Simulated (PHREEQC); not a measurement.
Synthetic water in mg/kgw, 20 °C, pH 5.74, pe 12.6: Na 0.85; K 1.17; Ca 4.28; Mg 3.33; Cl 2.94; S(6) as SO4 12.3; Alkalinity as HCO3 12.6; Ba 0.0348; Li 0.00589; N(5) as NO3 0.00761; F 0.22.

Valence states are taken as typed.

Equilibrium calculation in PHREEQC: ion-association model, wateq4f.dat.

```csv
quantity,before,after
CO2 (mol/kgw),0.000881,0.00154
SO4-2 (mol/kgw),0.000123,0.000123
MgSO4 (mol/kgw),2.61e-6,2.60e-6
CaSO4 (mol/kgw),1.88e-6,1.88e-6
HF (mol/kgw),2.77e-8,4.80e-8
KSO4- (mol/kgw),2.08e-8,2.08e-8
SI of Barite (BaSO4),-0.59,-0.59
SI of Fluorite (CaF2),-3.29,-3.29
```

Q: What was changed between the two runs?
A) S(6) from 12.3 to 6.15 mg/kgw
B) pH from 5.74 to 5.5 at the same alkalinity
C) pH from 5.74 to 6.74 at the same alkalinity
D) K from 1.17 to 2.34 mg/kgw

A: B, pH from 5.74 to 5.5 at the same alkalinity

No solid was allowed to form.
